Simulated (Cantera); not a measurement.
Charge: 1 mol SiF4, a varied amount of O2, 54 mol N2, held at 730 Pa.

Method: chemical equilibrium by Gibbs-energy minimisation in Cantera with the NASA 1993 tables (ideal gas, pure condensed phases). Candidate condensed phases: Si, SiO2, Si2N2O, Si3N4; 28 gas species. The tables' values for SiF2, SiF3 are old estimates. The tables hold silica as quartz up to 1696 K and as liquid above; real silica turns to tridymite and cristobalite and melts near 1996 K. Kinetics and transport are ignored.

Stable condensed phases, one row left out:

```
T in K \ n(O2) in mol
         0.14 0.26 0.51 0.97  1.9  3.6  6.8   13   25
   1873     A    A    A    A    A    A    B    B    B
   1848     A    A    A    A    A    B    B    B    B
   1823     A    A    A    A    A    B    B    B    B
   1798     A    A    A    A    B    B    B    B    B
   1773     A    A    A    A    B    B    B    B    B
   1748     A    A    A    A    B    B    B    B    B
   1723     A    A    A    A    B    B    B    B    B
   1698     A    A    A    A    B    B    B    B    B
   1648     A    A    A    A    A    B    B    B    B
   1623     A    A    A    A    A    A    B    B    B
```

A: gas only; B: SiO2.

Give the row for 1673 K.

0.14: gas only; 0.26: gas only; 0.51: gas only; 0.97: gas only; 1.9: gas only; 3.6: SiO2; 6.8: SiO2; 13: SiO2; 25: SiO2.
